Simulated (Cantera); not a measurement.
Cantera run:

```python
import numpy as np
import cantera as ct

gas_names = """
    CrO3 NH3 H2O N2 O2 N N2O
""".split()
cond_names = """
    Cr2N(s) CrN(s) Cr2O3(s) Cr2O3(L)
""".split()


# ... load() reads the species with a 1 bar reference pressure and builds the phases ...
species = {s.name: s for s in load("nasa_gas.yaml", gas_names) + load("nasa_condensed.yaml", cond_names)}
# Each term lists the table entries of one substance; the one whose range holds T is used.
reactions = {
    '4 CrO3(g) + 8 NH3(g) = 12 H2O(g) + 2 Cr2N + 3 N2(g)':
        [(-4, ['CrO3']), (-8, ['NH3']), (12, ['H2O']), (2, ['Cr2N(s)']), (3, ['N2'])],
    '3 O2(g) + 4 CrN = 4 N(g) + 2 Cr2O3':
        [(-3, ['O2']), (-4, ['CrN(s)']), (4, ['N']), (2, ['Cr2O3(s)', 'Cr2O3(L)'])],
    'Cr2O3 + 8 N(g) = 2 CrN + 3 N2O(g)':
        [(-1, ['Cr2O3(s)', 'Cr2O3(L)']), (-8, ['N']), (2, ['CrN(s)']), (3, ['N2O'])],
}


def pick(names, T):
    return next(species[n] for n in names if species[n].thermo.min_temp <= T <= species[n].thermo.max_temp)


results = []
for label, terms in reactions.items():
    print(label)
    print("     T/K   dH/kJ  dS/(J/K)   dG/kJ   log10 K")
    for T in [300, 798, 948, 1098, 1248, 1398, 1548]:
        used = [(nu, pick(names, T)) for nu, names in terms]
        dH = sum(nu * s.thermo.h(T) for nu, s in used) / 1e6
        dS = sum(nu * s.thermo.s(T) for nu, s in used) / 1e3
        dG = dH - T * dS / 1e3
        logK = -dG * 1e6 / (ct.gas_constant * T * np.log(10))
        results.append((label, T, dH, dS, dG, logK, [s.name for _, s in used]))
        print(f"{T:8g} {dH:8.1f} {dS:8.1f} {dG:8.1f} {logK:8.2f}")
```

Output:

```
4 CrO3(g) + 8 NH3(g) = 12 H2O(g) + 2 Cr2N + 3 N2(g)
     T/K   dH/kJ  dS/(J/K)   dG/kJ   log10 K
     300  -1613.7    364.4  -1723.0   300.00
     798  -1589.0    421.3  -1925.2   126.01
     948  -1587.3    423.3  -1988.5   109.57
    1098  -1585.7    424.8  -2052.1    97.62
    1248  -1583.5    426.7  -2116.0    88.56
    1398  -1580.2    429.2  -2180.2    81.46
    1548  -1575.9    432.1  -2244.8    75.74
3 O2(g) + 4 CrN = 4 N(g) + 2 Cr2O3
     T/K   dH/kJ  dS/(J/K)   dG/kJ   log10 K
     300     89.8      8.7     87.1   -15.17
     798    102.5     33.9     75.4    -4.94
     948    105.8     37.8     70.0    -3.86
    1098    108.8     40.7     64.1    -3.05
    1248    111.5     43.0     57.8    -2.42
    1398    113.9     44.8     51.2    -1.91
    1548    115.9     46.2     44.4    -1.50
Cr2O3 + 8 N(g) = 2 CrN + 3 N2O(g)
     T/K   dH/kJ  dS/(J/K)   dG/kJ   log10 K
     300  -2636.2   -572.2  -2464.6   429.11
     798  -2658.5   -618.8  -2164.7   141.69
     948  -2662.5   -623.4  -2071.5   114.14
    1098  -2665.7   -626.5  -1977.8    94.09
    1248  -2668.2   -628.6  -1883.6    78.84
    1398  -2670.1   -630.1  -1789.2    66.85
    1548  -2671.6   -631.1  -1694.6    57.18
```

Cantera with NASA thermochemical tables; ideal gases at 1 bar, condensed phases pure. Condensed species are held in their standard states even where they would react or evaporate.
